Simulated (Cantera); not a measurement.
Standard-state values (1 bar) from the NASA 1993 polynomials, evaluated with Cantera. Values are per mole of reaction as written; species without (g) are pure solids or liquids, kept so even where they would boil at 1 bar. VO: taken at fixed stoichiometry.

V₂O₄ + 2 H(g) ⇌ 2 OH(g) + 2 VO, with ΔH° = 206.3 kJ and ΔS° = 112.6 J/K at 300 K.

**Question.** How far is the shortcut ΔG° ≈ ΔH°(300 K) − T·ΔS°(300 K) from the full temperature-dependent value at 1950, 2100, 2250, 2400, 2550, 2700, 2850 K?

**Answer.** 
```csv
T (K),shortcut (kJ),full (kJ),difference (kJ),difference in log10 K,condensed phases
1950,-13.3,75.3,-88.6,2.37,"V₂O₄(l), VO(s)"
2100,-30.2,75.1,-105.3,2.62,"V₂O₄(l), VO(l)"
2250,-47.1,69.5,-116.5,2.71,"V₂O₄(l), VO(l)"
2400,-64.0,64.4,-128.4,2.79,"V₂O₄(l), VO(l)"
2550,-80.9,59.9,-140.8,2.88,"V₂O₄(l), VO(l)"
2700,-97.7,55.9,-153.7,2.97,"V₂O₄(l), VO(l)"
2850,-114.6,52.4,-167.0,3.06,"V₂O₄(l), VO(l)"
```
The shortcut ignores heat capacities and the phase changes listed.
